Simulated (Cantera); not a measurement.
Feed: 1 mol SiO2, 3.9 mol C, 0.83 mol N2, 0.77 mol CH4, at 1330 Pa.

Method: chemical equilibrium by Gibbs-energy minimisation in Cantera with the NASA 1993 tables (ideal gas, pure condensed phases). Candidate condensed phases: C, C6H6, C7H8, C8H18, H2O, Si, SiC, SiO2, Si2N2O, Si3N4; 151 gas species. Equilibrium is a limit: real reactors are often held back by kinetics, nucleation or transport. All values below are at 1825 K.

Base state: CO 0.454, H2 0.350, N2 0.189, SiO 0.00271, H 0.00226, HCN 0.00178, C2H2 (acetylene) 7.51e-5, HNC 7.14e-5 (mole fractions); condensed: C(graphite) + SiC(s).

### Question
What changes in the equilibrium state with this change: pressure from 1330 Pa to 53000 Pa?

### Answer
```tsv
species	before	after
CO	0.454	0.455
H2	0.350	0.351
N2	0.189	0.189
H	0.00226	0.000358
SiO	0.00271	0.00271
CH4	1.16e-6	4.63e-5
H2O	5.35e-7	2.14e-5
C(graphite), mol	1.69	1.68
SiC(s), mol	0.988	0.988
```
